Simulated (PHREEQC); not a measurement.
Predominance of Pb at 25 °C: total Pb 0.0006 mol/kgw, in an inert sodium salt; pH is set by adding NaOH or an inert acid, and the ionic strength runs from 0.0041 to 0.43 mol/kgw over the map. No CO2 enters from the air. The second axis is log10 of total F in mol/kgw; Pb is present as Pb, under 0.21 atm of O2. Solids allowed: PbF2, Litharge. Others were left out.  Each point names the form that holds most of the Pb.

Computed with PHREEQC (ion-association model, wateq4f.dat).

```
log total F | pH from 1 to 9 in steps of 0.5
    -1 | A A A A C C C C C C C C C C C C B
 -1.33 | A A A A A C C C C C C C C C C B B
 -1.67 | A A A A A A A A A A A A A A B B B
    -2 | A A A A A A A A A A A A A A B B B
 -2.33 | A A A A A A A A A A A A A A B B B
 -2.67 | A A A A A A A A A A A A A A B B B
    -3 | A A A A A A A A A A A A A A B B B
 -3.33 | A A A A A A A A A A A A A A B B B
 -3.67 | A A A A A A A A A A A A A A B B B
    -4 | A A A A A A A A A A A A A A B B B
 -4.33 | A A A A A A A A A A A A A A B B B
 -4.67 | A A A A A A A A A A A A A A B B B
    -5 | A A A A A A A A A A A A A A B B B
```

Key: A = Pb+2, B = Pb3(OH)4+2, C = PbF2 (solid).

Phases and species missing from the database can't appear, and slow reactions may keep a real system off this map.
